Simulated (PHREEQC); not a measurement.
PHREEQC input (ion-association model, wateq4f.dat):

```
SOLUTION 1
  temp 50
  units mmol/kgw
  pH 7 charge
  Cl 4.4
  S(6) 3.74
  Fe(2) 3.4
  Na 0.68
END
```

Output (species under 1e-08 mol/kgw left out):

```
Initial solution 1.

-----------------------------Solution composition------------------------------

	Elements           Molality       Moles

	Cl                4.400e-03   4.400e-03
	Fe(2)             3.400e-03   3.400e-03
	Na                6.800e-04   6.800e-04
	S(6)              3.740e-03   3.740e-03

----------------------------Description of solution----------------------------

                                       pH  =   2.500      Charge balance
                                       pe  =   4.000
                        Activity of water  =   1.000
                 Ionic strength (mol/kgw)  =   1.471e-02
                       Mass of water (kg)  =   1.000e+00
                 Total alkalinity (eq/kg)  =  -4.400e-03
                       Temperature (°C)  =  50.00
                  Electrical balance (eq)  =   4.774e-15
 Percent error, 100*(Cat-|An|)/(Cat+|An|)  =   0.00
                               Iterations  =   8
                                  Total H  = 1.110168e+02
                                  Total O  = 5.552118e+01

----------------------------Distribution of species----------------------------

                                               Log       Log       Log    mole V
   Species          Molality    Activity  Molality  Activity     Gamma  cm³/mol

   H+              3.524e-03   3.159e-03    -2.453    -2.500    -0.048      0.00
   H2O             5.551e+01   9.997e-01     1.744    -0.000     0.000     18.23
Cl            4.400e-03
   Cl-             4.390e-03   3.853e-03    -2.358    -2.414    -0.057     (0)
   FeCl+           1.024e-05   9.040e-06    -4.990    -5.044    -0.054     (0)
Fe(2)         3.400e-03
   Fe+2            2.749e-03   1.699e-03    -2.561    -2.770    -0.209     (0)
   FeSO4           6.237e-04   6.258e-04    -3.205    -3.204     0.001     (0)
   FeHSO4+         1.756e-05   1.545e-05    -4.756    -4.811    -0.055     (0)
   FeCl+           1.024e-05   9.040e-06    -4.990    -5.044    -0.054     (0)
Na            6.800e-04
   Na+             6.747e-04   5.948e-04    -3.171    -3.226    -0.055     (0)
   NaSO4-          5.298e-06   4.687e-06    -5.276    -5.329    -0.053     (0)
S(6)          3.740e-03
   SO4-2           2.235e-03   1.358e-03    -2.651    -2.867    -0.216     (0)
   HSO4-           8.580e-04   7.562e-04    -3.066    -3.121    -0.055     (0)
   FeSO4           6.237e-04   6.258e-04    -3.205    -3.204     0.001     (0)
   FeHSO4+         1.756e-05   1.545e-05    -4.756    -4.811    -0.055     (0)
   NaSO4-          5.298e-06   4.687e-06    -5.276    -5.329    -0.053     (0)

------------------------------Saturation indices-------------------------------

  Phase               SI** log IAP   log K(323 K,   1 atm)

  H2(g)           -13.00    -16.25   -3.25  H2
  H2O(g)           -0.91     -0.00    0.91  H2O
  Halite           -7.27     -5.64    1.63  NaCl
  Melanterite      -3.68     -5.64   -1.95  FeSO4:7H2O
  Mirabilite       -9.28     -9.32   -0.04  Na2SO4:10H2O
  O2(g)           -49.40    -52.43   -3.03  O2
  Thenardite       -9.11     -9.32   -0.21  Na2SO4

**For a gas, SI = log10(fugacity). Fugacity = pressure * phi / 1 atm.
  For ideal gases, phi = 1.
```

No solid was allowed to form. At this temperature some constants are extrapolated from 25 °C, and those without enthalpy data are left unchanged. Rows of some solids may be left out of the saturation table. The pe isn't typed and stays at its default of 4, so the indices of metals, sulfur and redox gases mean little. Solids whose constants lack an enthalpy keep their 25 °C log K in the table.
